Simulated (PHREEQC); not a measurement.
Part of a PHREEQC output (ion-association model, wateq4f.dat) (species under 1e-09 mol/kgw left out):

```
Initial solution 1.

-----------------------------Solution composition------------------------------

	Elements           Molality       Moles

	Al                2.900e-06   2.900e-06
	Cl                8.800e-04   8.800e-04
	K                 8.800e-04   8.800e-04
	Na                2.900e-06   2.900e-06
	Ni                1.300e-06   1.300e-06
	S(6)              1.300e-06   1.300e-06

----------------------------Description of solution----------------------------

                                       pH  =   7.069      Charge balance
                                       pe  =   4.000
                        Activity of water  =   1.000
                 Ionic strength (mol/kgw)  =   8.882e-04
                       Mass of water (kg)  =   1.000e+00
                 Total alkalinity (eq/kg)  =   1.160e-05
                       Temperature (°C)  =  35.00
                  Electrical balance (eq)  =  -1.163e-16
 Percent error, 100*(Cat-|An|)/(Cat+|An|)  =  -0.00
                               Iterations  =   3
                                  Total H  = 1.110124e+02
                                  Total O  = 5.550623e+01

----------------------------Distribution of species----------------------------

                                               Log       Log       Log    mole V
   Species          Molality    Activity  Molality  Activity     Gamma  cm³/mol

   OH-             2.493e-07   2.409e-07    -6.603    -6.618    -0.015     (0)
   H+              8.807e-08   8.524e-08    -7.055    -7.069    -0.014      0.00
   H2O             5.551e+01   1.000e+00     1.744    -0.000     0.000     18.12
Al            2.900e-06
   Al(OH)4-        2.766e-06   2.673e-06    -5.558    -5.573    -0.015     (0)
   Al(OH)3         1.027e-07   1.027e-07    -6.989    -6.989     0.000     (0)
   Al(OH)2+        3.093e-08   2.990e-08    -7.510    -7.524    -0.015     (0)
Cl            8.800e-04
   Cl-             8.800e-04   8.502e-04    -3.056    -3.070    -0.015     (0)
   NiCl+           2.492e-09   2.409e-09    -8.603    -8.618    -0.015     (0)
K             8.800e-04
   K+              8.800e-04   8.502e-04    -3.056    -3.070    -0.015     (0)
   KSO4-           8.248e-09   7.973e-09    -8.084    -8.098    -0.015     (0)
Na            2.900e-06
   Na+             2.900e-06   2.803e-06    -5.538    -5.552    -0.015     (0)
Ni            1.300e-06
   Ni+2            1.293e-06   1.128e-06    -5.888    -5.948    -0.060     (0)
   NiOH+           3.731e-09   3.606e-09    -8.428    -8.443    -0.015     (0)
   NiCl+           2.492e-09   2.409e-09    -8.603    -8.618    -0.015     (0)
S(6)          1.300e-06
   SO4-2           1.291e-06   1.127e-06    -5.889    -5.948    -0.059     (0)
   KSO4-           8.248e-09   7.973e-09    -8.084    -8.098    -0.015     (0)

------------------------------Saturation indices-------------------------------

  Phase               SI** log IAP   log K(308 K,   1 atm)

  Al(OH)3(a)       -1.15      9.02   10.17  Al(OH)3
  AlumK           -22.16    -27.15   -5.00  KAl(SO4)2:12H2O
  Alunite          -6.52     -9.11   -2.60  KAl3(SO4)2(OH)6
  Basaluminite     -6.71     15.99   22.70  Al4(OH)10SO4
  Boehmite          1.11      9.02    7.91  AlOOH
  Bunsenite        -3.69      8.19   11.88  NiO
  Diaspore          2.73      9.02    6.29  AlOOH
  Gibbsite          1.45      9.02    7.57  Al(OH)3
  H2(g)           -22.14    -25.33   -3.19  H2
  H2O(g)           -1.26     -0.00    1.26  H2O
  Halite          -10.23     -8.62    1.60  NaCl
  Jurbanite        -7.84    -11.07   -3.23  AlOHSO4
  Mirabilite      -16.39    -17.05   -0.66  Na2SO4:10H2O
  Morenosite       -9.61    -11.90   -2.29  NiSO4:7H2O
  Ni(OH)2          -3.33      8.19   11.52  Ni(OH)2
  Ni4(OH)6SO4     -19.32     12.68   32.00  Ni4(OH)6SO4
  O2(g)           -35.64    -38.60   -2.96  O2
  Retgersite       -9.88    -11.90   -2.01  NiSO4:6H2O
  Thenardite      -16.86    -17.05   -0.19  Na2SO4

**For a gas, SI = log10(fugacity). Fugacity = pressure * phi / 1 atm.
  For ideal gases, phi = 1.
```

### Question
What share of the Al does its main species hold, and what mean charge does dissolved Al carry?

### Answer
Al(OH)4- holds 95 % of the Al; over all its species the charge per Al is -0.94.

No solid was allowed to form. The solution is supersaturated, for example in Boehmite (slow to form), Gibbsite (slow to form), so a real one may precipitate; this is no full list. Complexes and solids missing from the database can't appear. Rows of some solids may be left out of the saturation table. The pe isn't typed and stays at its default of 4, so the indices of metals, sulfur and redox gases mean little. Solids whose constants lack an enthalpy keep their 25 °C log K in the table.
